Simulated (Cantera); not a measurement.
Cantera with NASA thermochemical tables; ideal gases at 1 bar, condensed phases pure. Values are per mole of reaction as written; species without (g) are pure solids or liquids, kept so even where they would boil at 1 bar. ZrN: taken at fixed stoichiometry.

2 O(g) + ZrN → NO2(g) + Zr

```json
[
 {"T (K)": "548", "ΔH° (kJ)": "[?]", "ΔS° (J/K)": "[?]", "ΔG° (kJ)": "[?]", "log10 K": "[?]", "condensed phases": "ZrN(s), Zr(α)"},
 {"T (K)": "623", "ΔH° (kJ)": "-105.4", "ΔS° (J/K)": "-96.9", "ΔG° (kJ)": "-45.0", "log10 K": "3.77", "condensed phases": "ZrN(s), Zr(α)"},
 {"T (K)": "698", "ΔH° (kJ)": "-106.6", "ΔS° (J/K)": "-98.7", "ΔG° (kJ)": "-37.7", "log10 K": "2.82", "condensed phases": "ZrN(s), Zr(α)"},
 {"T (K)": "773", "ΔH° (kJ)": "-107.7", "ΔS° (J/K)": "-100.2", "ΔG° (kJ)": "-30.2", "log10 K": "2.04", "condensed phases": "ZrN(s), Zr(α)"},
 {"T (K)": "848", "ΔH° (kJ)": "[?]", "ΔS° (J/K)": "[?]", "ΔG° (kJ)": "[?]", "log10 K": "[?]", "condensed phases": "ZrN(s), Zr(α)"},
 {"T (K)": "923", "ΔH° (kJ)": "-109.6", "ΔS° (J/K)": "-102.5", "ΔG° (kJ)": "-15.0", "log10 K": "0.85", "condensed phases": "ZrN(s), Zr(α)"},
 {"T (K)": "998", "ΔH° (kJ)": "-110.4", "ΔS° (J/K)": "-103.3", "ΔG° (kJ)": "-7.3", "log10 K": "0.38", "condensed phases": "ZrN(s), Zr(α)"},
 {"T (K)": "1073", "ΔH° (kJ)": "-111.2", "ΔS° (J/K)": "-104.1", "ΔG° (kJ)": "0.5", "log10 K": "-0.02", "condensed phases": "ZrN(s), Zr(α)"},
 {"T (K)": "1148", "ΔH° (kJ)": "-107.9", "ΔS° (J/K)": "-101.2", "ΔG° (kJ)": "8.3", "log10 K": "-0.38", "condensed phases": "ZrN(s), Zr(β)"}
]
```

Problem. Complete the blanks.

Solution. 
- 548, ΔH° (kJ): -104.0
- 548, ΔS° (J/K): -94.6
- 548, ΔG° (kJ): -52.2
- 548, log10 K: 4.98
- 848, ΔH° (kJ): -108.7
- 848, ΔS° (J/K): -101.5
- 848, ΔG° (kJ): -22.6
- 848, log10 K: 1.39
